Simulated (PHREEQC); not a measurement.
Predominance of As at 25 °C: total As 3e-05 mol/kgw, in an inert sodium salt; pH is set by adding NaOH or an inert acid, and the ionic strength runs from 0.010 to 0.15 mol/kgw over the map. No CO2 enters from the air. The second axis is pe, inside the stability field of water, with full redox equilibrium. The run lets Arsenolite, As_native precipitate or redissolve, and no other solid.  Each point names the form that holds most of the As.

All values are PHREEQC results (ion-association model, wateq4f.dat), not measurements.

Task: Which form predominates at each of these points? (1) pH 5, pe 12.5 (Eh 0.74 V); (2) pH 3, pe 2 (Eh 0.12 V); (3) pH 9, pe 6.5 (Eh 0.38 V); (4) pH 13, pe -8.5 (Eh -0.50 V); (5) pH 13, pe 3.5 (Eh 0.21 V); (6) pH 2, pe 5 (Eh 0.30 V).

Result: (1) H2AsO4-; (2) H3AsO3 (aq); (3) HAsO4-2; (4) AsO4-3; (5) AsO4-3; (6) H3AsO3 (aq).

Phases and species missing from the database can't appear, and slow reactions may keep a real system off this map.
